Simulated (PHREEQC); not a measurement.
Predominance of As at 25 °C: total As 7e-06 mol/kgw, in an inert sodium salt; pH is set by adding NaOH or an inert acid, and the ionic strength runs from 0.10 to 0.24 mol/kgw over the map. No CO2 enters from the air. The second axis is pe, inside the stability field of water, with full redox equilibrium. Solids allowed: Arsenolite, As_native. Others were left out.  Each point names the form that holds most of the As.

All values are PHREEQC results (ion-association model, wateq4f.dat), not measurements.

Question: Which form predominates at each of these points? (1) pH 4, pe 15 (Eh 0.89 V); (2) pH 1, pe 17 (Eh 1.01 V); (3) pH 1, pe 12 (Eh 0.71 V); (4) pH 10, pe 1 (Eh 0.06 V); (5) pH 7, pe -3 (Eh -0.18 V); (6) pH 8, pe 5 (Eh 0.30 V).

Answer: (1) H2AsO4-; (2) H3AsO4 (aq); (3) H3AsO4 (aq); (4) HAsO4-2; (5) H3AsO3 (aq); (6) HAsO4-2.

Phases and species missing from the database can't appear, and slow reactions may keep a real system off this map.
